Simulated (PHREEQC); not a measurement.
PHREEQC input (ion-association model, phreeqc.dat):

```
SOLUTION 1
  temp 25
  units mmol/kgw
  pH 7 charge
  S(6) 23
  K 22
  Cu(2) 11
  C(4) 1 CO2(g) -2
END
```

Output (species under 1e-08 mol/kgw left out):

```
Initial solution 1.

-----------------------------Solution composition------------------------------

	Elements           Molality       Moles

	C(4)              3.362e-04   3.362e-04  Equilibrium with CO2(g)
	Cu(2)             1.100e-02   1.100e-02
	K                 2.200e-02   2.200e-02
	S(6)              2.300e-02   2.300e-02

----------------------------Description of solution----------------------------

                                       pH  =   3.012      Charge balance
                                       pe  =   4.000
    Specific Conductance (µS/cm,  25°C)  = 4262
                        Density (g/cm³)  =   1.00040
                               Volume (L)  =   1.00338
                        Activity of water  =   0.999
                 Ionic strength (mol/kgw)  =   5.829e-02
                       Mass of water (kg)  =   1.000e+00
                 Total alkalinity (eq/kg)  =  -2.000e-03
                       Total CO2 (mol/kg)  =   3.362e-04
                       Temperature (°C)  =  25.00
                  Electrical balance (eq)  =   1.180e-16
 Percent error, 100*(Cat-|An|)/(Cat+|An|)  =   0.00
                               Iterations  =   9
                                  Total H  = 1.110144e+02
                                  Total O  = 5.559889e+01

----------------------------Distribution of species----------------------------

                                               Log       Log       Log    mole V
   Species          Molality    Activity  Molality  Activity     Gamma  cm³/mol

   H+              1.147e-03   9.720e-04    -2.940    -3.012    -0.072      0.00
   H2O             5.551e+01   9.991e-01     1.744    -0.000     0.000     18.07
C(4)          3.362e-04
   CO2             3.357e-04   3.403e-04    -3.474    -3.468     0.006     34.43
   CuHCO3+         2.905e-07   2.359e-07    -6.537    -6.627    -0.090     (0)
   HCO3-           1.897e-07   1.556e-07    -6.722    -6.808    -0.086     25.01
Cu(2)         1.100e-02
   Cu+2            6.526e-03   3.026e-03    -2.185    -2.519    -0.334    -26.08
   CuSO4           4.473e-03   4.534e-03    -2.349    -2.344     0.006     13.09
   CuHCO3+         2.905e-07   2.359e-07    -6.537    -6.627    -0.090     (0)
   CuOH+           3.858e-08   3.111e-08    -7.414    -7.507    -0.093     (0)
K             2.200e-02
   K+              2.094e-02   1.681e-02    -1.679    -1.774    -0.096      9.18
   KSO4-           1.057e-03   8.665e-04    -2.976    -3.062    -0.086     34.30
S(6)          2.300e-02
   SO4-2           1.662e-02   7.337e-03    -1.779    -2.134    -0.355     15.30
   CuSO4           4.473e-03   4.534e-03    -2.349    -2.344     0.006     13.09
   KSO4-           1.057e-03   8.665e-04    -2.976    -3.062    -0.086     34.30
   HSO4-           8.536e-04   6.934e-04    -3.069    -3.159    -0.090     40.47

------------------------------Saturation indices-------------------------------

  Phase               SI** log IAP   log K(298 K,   1 atm)

  CO2(g)           -2.00     -3.47   -1.47  CO2	 Pressure   0.0 atm, phi 1.000
  H2(g)           -14.07    -17.17   -3.10  H2
  H2O(g)           -1.50     -0.00    1.50  H2O
  O2(g)           -55.14    -58.03   -2.89  O2

**For a gas, SI = log10(fugacity). Fugacity = pressure * phi / 1 atm.
  For ideal gases, phi = 1.
```

Precipitation was switched off in this run. Rows of some solids may be left out of the saturation table. The pe isn't typed and stays at its default of 4, so the indices of metals, sulfur and redox gases mean little.
